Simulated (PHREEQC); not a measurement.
NaOH is added in steps, without added water, to 1 kg of water holding 0.0032 mol NH4HF2, 0.00011 mol H2SiF6, 0.044 mol HBF4 and 0.0069 mol H2SO4, at 25 °C. Oxygen alone is held at its pressure in air (log pO2 = -0.68). The system is closed to CO2. The run lets SiO2(a), Mirabilite precipitate or redissolve, and no other solid.

Base run: PHREEQC, ion-association model, wateq4f.dat. Each further column changes one thing. The table gives H4SiO4 (mol/kgw).

```csv
NaOH added (mol),base,HBF4 left out,H2SO4 from 0.0069 to 0.00138 mol/kgw,H2SiF6 from 0.00011 to 1.1e-05 mol/kgw,no solid may form
0,1.59e-7,9.39e-7,1.41e-7,?,1.59e-7
0.0375,4.10e-8,3.88e-7,?,4.05e-9,4.10e-8
0.06875,9.52e-9,1.05e-7,2.00e-8,?,9.52e-9
0.1062,7.31e-8,4.55e-8,1.26e-7,7.38e-9,7.31e-8
0.1437,6.22e-7,2.55e-8,?,6.31e-8,6.22e-7
0.1812,7.92e-5,1.62e-8,0.000109,8.31e-6,7.92e-5
0.2125,9.30e-5,?,7.47e-5,9.22e-6,9.30e-5
0.25,7.04e-7,8.55e-9,2.88e-7,6.50e-8,7.04e-7
```

Q: What belongs in the gaps?

A: 
- 0, H2SiF6 from 0.00011 to 1.1e-05 mol/kgw: 1.59e-8
- 0.0375, H2SO4 from 0.0069 to 0.00138 mol/kgw: 1.89e-8
- 0.06875, H2SiF6 from 0.00011 to 1.1e-05 mol/kgw: 9.66e-10
- 0.1437, H2SO4 from 0.0069 to 0.00138 mol/kgw: 1.66e-6
- 0.2125, HBF4 left out: 1.18e-8

SiF6-2 is the database's only silicon fluoride. Real BF4- forms and hydrolyses slowly; the run takes it at equilibrium.
